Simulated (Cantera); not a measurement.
Mixture: C₂H₄ : O₂ : N₂ = 1 : 2.5 : 14.5 (molar parts), equivalence ratio 1.2, at 4.74 atm, adiabatic and at constant pressure. Ignition delay is the time to a rise of 400 K.

Computed with Cantera and GRI-Mech 3.0 (53 species, 325 reactions). GRI-Mech 3.0 was tuned for natural gas; its chemistry of ethylene as a main component is partial and can be far from experiment.

```tsv
quantity	before	after
delay at 1250 K	0.260 ms	0.423 ms
delay at 1450 K	14.4 µs	10.0 µs
delay at 1650 K	5.54 µs	1.48 µs
delay at 1850 K	3.05 µs	0.656 µs
apparent activation energy between 1750 and 1950 K	73 kJ/mol	91 kJ/mol
```

Q: Name the change that produced these shifts.
(A) pressure from 4.74 atm to 1.00 atm
(B) pressure from 4.74 atm to 9.87 atm
(C) pressure from 4.74 atm to 27.6 atm
(D) pressure from 4.74 atm to 37.5 atm

A: C, pressure from 4.74 atm to 27.6 atm
